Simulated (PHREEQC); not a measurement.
Model water analysis in mmol/kgw, 5 °C, pH 3.34:

```
constituent  mmol/kgw
-----------  --------
Na                264
K                13.5
Ca               12.8
Mg               12.8
Cl                 46
S(6)              145
Li              0.127
B              0.0724
Ba               0.08
```

Cl is adjusted to close the charge balance.
Valence states are taken as typed.

Computed with PHREEQC (Pitzer model, pitzer.dat).

Task: Give the saturation index SI = log(IAP/K) of Sylvite (KCl), Kieserite (MgSO4:H2O), Glauberite (Na2Ca(SO4)2), before anything precipitates. Which could form?

Result: Sylvite -4.31; Kieserite -4.40; Glauberite -2.45. All of them are undersaturated. (pH 3.34.)

At this temperature some constants are extrapolated from 25 °C, and those without enthalpy data are left unchanged.

A positive SI says that a solid can form, not how fast.
